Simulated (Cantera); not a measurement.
Standard-state values (1 bar) from the NASA 1993 polynomials, evaluated with Cantera. Values are per mole of reaction as written; species without (g) are pure solids or liquids, kept so even where they would boil at 1 bar.

Mg(OH)2 = 2 H(g) + Mg(g) + 2 O(g)

```tsv
T (K)	ΔH° (kJ)	ΔS° (J/K)	ΔG° (kJ)	log10 K
375	2007.8	642.2	1767.0	-246.13
450	2008.8	644.5	1718.8	-199.51
525	2009.2	645.4	1670.4	-166.19
600	2009.4	645.6	1622.0	-141.20
675	2009.3	645.5	1573.6	-121.77
750	2009.0	645.1	1525.2	-106.22
825	?	?	?	?
900	2008.0	643.9	1428.5	-82.91
975	?	?	?	?
```

Task: Complete the blanks.

Result: 
- 825, ΔH° (kJ): 2008.6
- 825, ΔS° (J/K): 644.6
- 825, ΔG° (kJ): 1476.8
- 825, log10 K: -93.50
- 975, ΔH° (kJ): 2007.3
- 975, ΔS° (J/K): 643.1
- 975, ΔG° (kJ): 1380.2
- 975, log10 K: -73.94
